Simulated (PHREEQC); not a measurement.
PHREEQC input (ion-association model, wateq4f.dat):

```
SOLUTION 1
  temp 55
  units mol/kgw
  pH 7 charge
  N(5) 1.6
  Ni 0.8
  S(6) 0.022
END
```

Output (species under 1e-12 mol/kgw left out):

```
Initial solution 1.

-----------------------------Solution composition------------------------------

	Elements           Molality       Moles

	N(5)              1.600e+00   1.600e+00
	Ni                8.000e-01   8.000e-01
	S(6)              2.200e-02   2.200e-02

----------------------------Description of solution----------------------------

                                       pH  =   1.516      Charge balance
                                       pe  =   4.000
                        Activity of water  =   0.958
                 Ionic strength (mol/kgw)  =   2.385e+00
                       Mass of water (kg)  =   1.000e+00
                 Total alkalinity (eq/kg)  =  -4.400e-02
                       Temperature (°C)  =  55.00
                  Electrical balance (eq)  =   4.663e-12
 Percent error, 100*(Cat-|An|)/(Cat+|An|)  =   0.00
                               Iterations  =   8
                                  Total H  = 1.110564e+02
                                  Total O  = 6.039422e+01

----------------------------Distribution of species----------------------------

                                               Log       Log       Log    mole V
   Species          Molality    Activity  Molality  Activity     Gamma  cm³/mol

   H+              4.287e-02   3.049e-02    -1.368    -1.516    -0.148      0.00
   OH-             4.408e-12   2.222e-12   -11.356   -11.653    -0.298     (0)
   H2O             5.551e+01   9.584e-01     1.744    -0.018     0.000     18.28
N(5)          1.600e+00
   NO3-            1.600e+00   7.523e-01     0.204    -0.124    -0.328     (0)
Ni            8.000e-01
   Ni+2            7.802e-01   1.338e+00    -0.108     0.127     0.234     (0)
   NiSO4           1.976e-02   3.422e-02    -1.704    -1.466     0.238     (0)
   Ni(SO4)2-2      8.790e-08   1.508e-07    -7.056    -6.822     0.234     (0)
   NiOH+           3.449e-08   3.947e-08    -7.462    -7.404     0.059     (0)
S(6)          2.200e-02
   NiSO4           1.976e-02   3.422e-02    -1.704    -1.466     0.238     (0)
   HSO4-           1.132e-03   6.343e-04    -2.946    -3.198    -0.251     (0)
   SO4-2           1.108e-03   1.037e-04    -2.956    -3.984    -1.029     (0)
   Ni(SO4)2-2      8.790e-08   1.508e-07    -7.056    -6.822     0.234     (0)

------------------------------Saturation indices-------------------------------

  Phase               SI** log IAP   log K(328 K,   1 atm)

  Bunsenite        -7.71      3.14   10.85  NiO
  H2(g)           -11.03    -14.30   -3.27  H2
  H2O(g)           -0.82     -0.02    0.80  H2O
  Morenosite       -1.82     -3.99   -2.16  NiSO4:7H2O
  Ni(OH)2          -9.72      3.12   12.84  Ni(OH)2
  Ni4(OH)6SO4     -26.49      5.51   32.00  Ni4(OH)6SO4
  O2(g)           -51.97    -55.02   -3.05  O2
  Retgersite       -2.00     -3.97   -1.97  NiSO4:6H2O

**For a gas, SI = log10(fugacity). Fugacity = pressure * phi / 1 atm.
  For ideal gases, phi = 1.
```

No solid was allowed to form. Ionic strength above about 0.7 mol/kgw puts this run outside the model's range. Complexes and solids missing from the database can't appear. Constants without temperature data keep their 25 °C values here. Rows of some solids may be left out of the saturation table. The pe isn't typed and stays at its default of 4, so the indices of metals, sulfur and redox gases mean little. Solids whose constants lack an enthalpy keep their 25 °C log K in the table.
